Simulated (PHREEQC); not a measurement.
PHREEQC input (ion-association model, phreeqc.dat):

```
SOLUTION 1
  temp 25
  units mol/kgw
  pH 7 charge
  Cl 0.28
  Zn 0.14
  B 0.037
END
```

Output:

```
Initial solution 1.

-----------------------------Solution composition------------------------------

	Elements           Molality       Moles

	B                 3.700e-02   3.700e-02
	Cl                2.800e-01   2.800e-01
	Zn                1.400e-01   1.400e-01

----------------------------Description of solution----------------------------

                                       pH  =   4.886      Charge balance
                                       pe  =   4.000
    Specific Conductance (µS/cm,  25°C)  = 21202
                        Density (g/cm³)  =   1.01503
                               Volume (L)  =   1.00624
                        Activity of water  =   0.993
                 Ionic strength (mol/kgw)  =   3.730e-01
                       Mass of water (kg)  =   1.000e+00
                 Total alkalinity (eq/kg)  =  -7.652e-15
                       Temperature (°C)  =  25.00
                  Electrical balance (eq)  =   3.734e-13
 Percent error, 100*(Cat-|An|)/(Cat+|An|)  =   0.00
                               Iterations  =   7
                                  Total H  = 1.111235e+02
                                  Total O  = 5.561723e+01

----------------------------Distribution of species----------------------------

                                               Log       Log       Log    mole V
   Species          Molality    Activity  Molality  Activity     Gamma  cm³/mol

   H+              1.679e-05   1.300e-05    -4.775    -4.886    -0.111      0.00
   OH-             1.178e-09   7.729e-10    -8.929    -9.112    -0.183     -3.16
   H2O             5.551e+01   9.927e-01     1.744    -0.003     0.000     18.07
B             3.700e-02
   H3BO3           3.700e-02   4.032e-02    -1.432    -1.395     0.037     39.23
   H2BO3-          2.442e-06   1.785e-06    -5.612    -5.748    -0.136     (0)
Cl            2.800e-01
   Cl-             2.540e-01   1.702e-01    -0.595    -0.769    -0.174     18.60
   ZnCl+           1.919e-02   1.289e-02    -1.717    -1.890    -0.173    -14.93
   ZnCl2           2.108e-03   2.298e-03    -2.676    -2.639     0.037    102.03
   ZnCl3-          6.531e-04   4.387e-04    -3.185    -3.358    -0.173     14.64
   ZnCl4-2         1.567e-04   3.742e-05    -3.805    -4.427    -0.622    148.55
   ZnOHCl          1.111e-05   1.211e-05    -4.954    -4.917     0.037     (0)
H(0)          2.196e-21
   H2              1.098e-21   1.196e-21   -20.959   -20.922     0.037     28.61
O(0)          0.000e+00
   O2              0.000e+00   0.000e+00   -50.580   -50.542     0.037     30.40
Zn            1.400e-01
   Zn+2            1.179e-01   2.815e-02    -0.929    -1.551    -0.622    -24.30
   ZnCl+           1.919e-02   1.289e-02    -1.717    -1.890    -0.173    -14.93
   ZnCl2           2.108e-03   2.298e-03    -2.676    -2.639     0.037    102.03
   ZnCl3-          6.531e-04   4.387e-04    -3.185    -3.358    -0.173     14.64
   ZnCl4-2         1.567e-04   3.742e-05    -3.805    -4.427    -0.622    148.55
   ZnOHCl          1.111e-05   1.211e-05    -4.954    -4.917     0.037     (0)
   ZnOH+           3.225e-06   2.356e-06    -5.491    -5.628    -0.136     (0)
   Zn(OH)2         1.896e-09   2.066e-09    -8.722    -8.685     0.037     (0)
   Zn(OH)3-        6.828e-16   4.988e-16   -15.166   -15.302    -0.136     (0)
   Zn(OH)4-2       2.119e-23   6.037e-24   -22.674   -23.219    -0.545     (0)

------------------------------Saturation indices-------------------------------

  Phase               SI** log IAP   log K(298 K,   1 atm)

  H2(g)           -17.82    -20.92   -3.10  H2
  H2O(g)           -1.51     -0.00    1.50  H2O
  O2(g)           -47.65    -50.54   -2.89  O2
  Zn(OH)2(e)       -3.28      8.22   11.50  Zn(OH)2

**For a gas, SI = log10(fugacity). Fugacity = pressure * phi / 1 atm.
  For ideal gases, phi = 1.
```

No solid was allowed to form. Rows of some solids may be left out of the saturation table. The pe isn't typed and stays at its default of 4, so the indices of metals, sulfur and redox gases mean little. The printed conductance leaves out ions that have no diffusion coefficient in the database.
